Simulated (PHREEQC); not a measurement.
PHREEQC input (ion-association model, phreeqc.dat):

```
SOLUTION 1
  temp 35
  units mol/kgw
  pH 7 charge
  Cl 0.012806
  Ba 0.0064
  S(6) 5.2e-05
  Na 0.000104
  K 6e-06
END
```

Output:

```
Initial solution 1.

-----------------------------Solution composition------------------------------

	Elements           Molality       Moles

	Ba                6.400e-03   6.400e-03
	Cl                1.281e-02   1.281e-02
	K                 6.000e-06   6.000e-06
	Na                1.040e-04   1.040e-04
	S(6)              5.200e-05   5.200e-05

----------------------------Description of solution----------------------------

                                       pH  =   6.833      Charge balance
                                       pe  =   4.000
    Specific Conductance (µS/cm,  35°C)  = 1938
                        Density (g/cm³)  =   0.99520
                               Volume (L)  =   1.00617
                        Activity of water  =   1.000
                 Ionic strength (mol/kgw)  =   1.925e-02
                       Mass of water (kg)  =   1.000e+00
                 Total alkalinity (eq/kg)  =   9.684e-19
                       Temperature (°C)  =  35.00
                  Electrical balance (eq)  =  -1.197e-16
 Percent error, 100*(Cat-|An|)/(Cat+|An|)  =  -0.00
                               Iterations  =   4
                                  Total H  = 1.110124e+02
                                  Total O  = 5.550642e+01

----------------------------Distribution of species----------------------------

                                               Log       Log       Log    mole V
   Species          Molality    Activity  Molality  Activity     Gamma  cm³/mol

   H+              1.650e-07   1.467e-07    -6.782    -6.833    -0.051      0.00
   OH-             1.644e-07   1.425e-07    -6.784    -6.846    -0.062     -3.71
   H2O             5.551e+01   9.997e-01     1.744    -0.000     0.000     18.12
Ba            6.400e-03
   Ba+2            6.373e-03   3.662e-03    -2.196    -2.436    -0.241    -11.93
   BaSO4           2.679e-05   2.691e-05    -4.572    -4.570     0.002     (0)
   BaOH+           9.676e-10   8.454e-10    -9.014    -9.073    -0.059     (0)
Cl            1.281e-02
   Cl-             1.281e-02   1.112e-02    -1.893    -1.954    -0.061     18.37
H(0)          2.756e-25
   H2              1.378e-25   1.384e-25   -24.861   -24.859     0.002     28.60
K             6.000e-06
   K+              5.999e-06   5.204e-06    -5.222    -5.284    -0.062      9.38
   KSO4-           7.249e-10   6.346e-10    -9.140    -9.197    -0.058     34.39
Na            1.040e-04
   Na+             1.040e-04   9.076e-05    -3.983    -4.042    -0.059     -0.87
   NaSO4-          8.099e-09   7.090e-09    -8.092    -8.149    -0.058     14.28
   NaOH            1.287e-21   1.293e-21   -20.890   -20.888     0.002     (0)
O(0)          5.740e-40
   O2              2.870e-40   2.883e-40   -39.542   -39.540     0.002     31.10
S(6)          5.200e-05
   BaSO4           2.679e-05   2.691e-05    -4.572    -4.570     0.002     (0)
   SO4-2           2.520e-05   1.466e-05    -4.599    -4.834    -0.235     15.92
   NaSO4-          8.099e-09   7.090e-09    -8.092    -8.149    -0.058     14.28
   KSO4-           7.249e-10   6.346e-10    -9.140    -9.197    -0.058     34.39
   HSO4-           3.014e-10   2.624e-10    -9.521    -9.581    -0.060     40.93

------------------------------Saturation indices-------------------------------

  Phase               SI** log IAP   log K(308 K,   1 atm)

  Barite            2.48     -7.27   -9.75  BaSO4
  H2(g)           -21.74    -24.86   -3.12  H2
  H2O(g)           -1.26     -0.00    1.26  H2O
  Halite           -7.57     -6.00    1.58  NaCl
  O2(g)           -36.58    -39.54   -2.96  O2
  Sylvite          -8.19     -7.24    0.95  KCl

**For a gas, SI = log10(fugacity). Fugacity = pressure * phi / 1 atm.
  For ideal gases, phi = 1.
```

This is a speciation only: nothing precipitates in the calculation. Saturation is exceeded, for instance for Barite; the values hold only as long as no solid forms. Species that the database lacks are ignored. Rows of some solids may be left out of the saturation table. The pe isn't typed and stays at its default of 4, so the indices of metals, sulfur and redox gases mean little. Solids whose constants lack an enthalpy keep their 25 °C log K in the table.
